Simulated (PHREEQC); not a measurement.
PHREEQC input (ion-association model, wateq4f.dat):

```
SOLUTION 1
  temp 20
  units mol/kgw
  pH 7 charge
  S(-2) 0.093
  Na 0.093
  Cl 0.01
  Si 7.9e-05
  F 0.000474
  N(-3) 0.000158
END
```

Output:

```
Initial solution 1.

-----------------------------Solution composition------------------------------

	Elements           Molality       Moles

	Cl                1.000e-02   1.000e-02
	F                 4.740e-04   4.740e-04
	N(-3)             1.580e-04   1.580e-04
	Na                9.300e-02   9.300e-02
	S(-2)             9.300e-02   9.300e-02
	Si                7.900e-05   7.900e-05

----------------------------Description of solution----------------------------

                                       pH  =   7.790      Charge balance
                                       pe  =   4.000
                        Activity of water  =   0.997
                 Ionic strength (mol/kgw)  =   9.314e-02
                       Mass of water (kg)  =   1.000e+00
                 Total alkalinity (eq/kg)  =   8.268e-02
                       Temperature (°C)  =  20.00
                  Electrical balance (eq)  =  -1.396e-14
 Percent error, 100*(Cat-|An|)/(Cat+|An|)  =  -0.00
                               Iterations  =   5
                                  Total H  = 1.111167e+02
                                  Total O  = 5.550653e+01

----------------------------Distribution of species----------------------------

                                               Log       Log       Log    mole V
   Species          Molality    Activity  Molality  Activity     Gamma  cm³/mol

   OH-             5.428e-07   4.172e-07    -6.265    -6.380    -0.114     (0)
   H+              1.956e-08   1.622e-08    -7.709    -7.790    -0.081      0.00
   H2O             5.551e+01   9.967e-01     1.744    -0.001     0.000     18.05
Cl            1.000e-02
   Cl-             1.000e-02   7.710e-03    -2.000    -2.113    -0.113     (0)
F             4.740e-04
   F-              4.594e-04   3.531e-04    -3.338    -3.452    -0.114     (0)
   NaF             1.458e-05   1.489e-05    -4.836    -4.827     0.009     (0)
   HF              7.690e-09   7.856e-09    -8.114    -8.105     0.009     (0)
   HF2-            1.328e-11   1.021e-11   -10.877   -10.991    -0.114     (0)
   H2F2            1.881e-16   1.922e-16   -15.726   -15.716     0.009     (0)
   SiF6-2          6.771e-26   2.625e-26   -25.169   -25.581    -0.412     (0)
H(0)          3.835e-27
   H2              1.917e-27   1.959e-27   -26.717   -26.708     0.009     (0)
N(-3)         1.580e-04
   NH4+            1.550e-04   1.220e-04    -3.810    -3.914    -0.104     (0)
   NH3             2.991e-06   2.991e-06    -5.524    -5.524     0.000     (0)
Na            9.300e-02
   Na+             9.299e-02   7.331e-02    -1.032    -1.135    -0.103     (0)
   NaF             1.458e-05   1.489e-05    -4.836    -4.827     0.009     (0)
O(0)          0.000e+00
   O2              0.000e+00   0.000e+00   -40.617   -40.608     0.009     (0)
S(-2)         9.300e-02
   HS-             8.268e-02   6.354e-02    -1.083    -1.197    -0.114     (0)
   H2S             1.032e-02   1.054e-02    -1.986    -1.977     0.009     (0)
   S-2             8.617e-07   3.340e-07    -6.065    -6.476    -0.412     (0)
Si            7.900e-05
   H4SiO4          7.822e-05   7.991e-05    -4.107    -4.097     0.009     (0)
   H3SiO4-         7.824e-07   6.070e-07    -6.107    -6.217    -0.110     (0)
   H2SiO4-2        4.582e-12   1.820e-12   -11.339   -11.740    -0.401     (0)
   SiF6-2          6.771e-26   2.625e-26   -25.169   -25.581    -0.412     (0)

------------------------------Saturation indices-------------------------------

  Phase               SI** log IAP   log K(293 K,   1 atm)

  Chalcedony       -0.48     -4.09   -3.61  SiO2
  Cristobalite     -0.44     -4.09   -3.66  SiO2
  H2(g)           -23.58    -26.71   -3.13  H2
  H2O(g)           -1.64     -0.00    1.64  H2O
  H2S(g)           -1.04     -1.98   -0.94  H2S
  Halite           -4.82     -3.25    1.57  NaCl
  NH3(g)           -7.40     -5.52    1.87  NH3
  O2(g)           -37.75    -40.61   -2.85  O2
  Quartz           -0.04     -4.09   -4.06  SiO2
  Silicagel        -1.02     -4.09   -3.07  SiO2
  SiO2(a)          -1.34     -4.09   -2.75  SiO2
  Sulfur           16.65      1.52  -15.12  S

**For a gas, SI = log10(fugacity). Fugacity = pressure * phi / 1 atm.
  For ideal gases, phi = 1.
```

This is a speciation only: nothing precipitates in the calculation. SiF6-2 is the database's only silicon fluoride. The polysulfide entries of wateq4f.dat were taken out for this run. Rows of some solids may be left out of the saturation table. The pe isn't typed and stays at its default of 4, so the indices of metals, sulfur and redox gases mean little.
